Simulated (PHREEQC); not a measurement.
NaOH is added in steps, without added water, to 1 kg of water holding 6.2 mmol/kgw HF, 8.1 mmol/kgw (CH3)4NF, 0.89 mmol/kgw (NH4)2SiF6 and 0.38 mmol/kgw HCl, at 25 °C. O2 is buffered at 0.21 atm. No CO2 enters from the air. Nothing may precipitate in this run.

Base run: PHREEQC, ion-association model, wateq4f.dat. Each further column changes one thing. The table gives HF (mol/kgw).

| NaOH added (mol) | base | HCl from 0.00038 to 0.00076 mol/kgw | 0.0012 mol/kgw Na2SO4 added | (NH4)2SiF6 left out | solids may form |
|---|---|---|---|---|---|
| 0 | 0.00566 | 0.00597 | 0.00562 | 0.00567 | 0.00566 |
| 0.001063 | 0.00479 | 0.00511 | 0.00476 | 0.00480 | 0.00479 |
| 0.002125 | 0.00390 | 0.00422 | 0.00387 | 0.00391 | 0.00390 |
| 0.00425 | 0.00207 | 0.00240 | 0.00206 | 0.00207 | 0.00207 |
| 0.005313 | 0.00116 | 0.00148 | 0.00115 | 0.00113 | 0.00116 |
| 0.006375 | 0.000556 | 0.000696 | 0.000553 | 0.000184 | 0.000556 |
| 0.007437 | 0.000370 | 0.000419 | 0.000368 | 2.49e-10 | 0.000370 |
| 0.009562 | 0.000172 | 0.000210 | 0.000171 | 7.14e-11 | 0.000172 |
| 0.01063 | 4.36e-8 | 2.40e-7 | 4.25e-8 | 5.26e-11 | 4.36e-8 |
| 0.01169 | 6.74e-9 | 1.20e-8 | 6.62e-9 | 4.16e-11 | 6.74e-9 |
| 0.01275 | 1.10e-9 | 2.22e-9 | 1.09e-9 | 3.44e-11 | 1.10e-9 |
| 0.01487 | 1.39e-10 | 1.68e-10 | 1.39e-10 | 2.56e-11 | 1.39e-10 |
| 0.01594 | 9.28e-11 | 1.05e-10 | 9.27e-11 | 2.26e-11 | 9.28e-11 |
| 0.017 | 6.95e-11 | 7.64e-11 | 6.94e-11 | 2.03e-11 | 6.95e-11 |

(CH3)4N+ isn't in the database: it is added as a free cation with an ion size of 4 Å. SiF6-2 is the database's only silicon fluoride. Solids allowed in the column 'solids may form': SiO2(a), Halite.
